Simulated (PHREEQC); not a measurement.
0.01 g of hydrous ferric oxide (600 m²/g; 0.2 weak and 0.005 strong sites per Fe, Dzombak-Morel constants, diffuse double layer) in 1 kg of water with 0.05 mol/kgw of an inert sodium salt and 7.5e-07 mol CdCl2, 4.3e-05 mol CuSO4 and 7.4e-07 mol MnCl2, at 25 °C; the pH is set by adding NaOH or the inert anion's acid. The system is closed to oxygen. CO2 from the air is kept out. Nothing may precipitate in this run.

Base run: PHREEQC, ion-association model, wateq4f.dat. Each further column changes one thing. The table gives Cu sorbed (%).

| pH | base | no electrostatic term (-no_edl) | background salt from 0.05 to 0.005 mol/kgw | oxide from 0.01 to 0.05 g/kgw |
|---|---|---|---|---|
| 3 | 0.0 | 0.0 | 0.0 | 0.0 |
| 4.33 | 0.4 | 0.5 | 0.5 | 1.9 |
| 5 | 2.3 | 3.2 | 2.8 | 10.9 |
| 5.67 | 12.8 | 22.7 | 14.6 | 46.3 |
| 7 | 32.6 | 52.7 | 30.1 | 94.9 |
| 8.33 | 25.2 | 49.9 | 23.5 | 91.2 |
| 9 | 22.3 | 36.8 | 21.5 | 88.1 |
| 9.67 | 19.4 | 10.4 | 19.6 | 84.8 |
| 11 | 14.8 | 0.0 | 17.7 | 69.9 |

In at least one series the solution becomes supersaturated in solids that the run did not let form, among them Cu(OH)2, Brochantite. The database's constant for dissolved Cu(OH)2 is higher than later reviews accept. The oxide is taken as insoluble; below pH 4 it would dissolve.
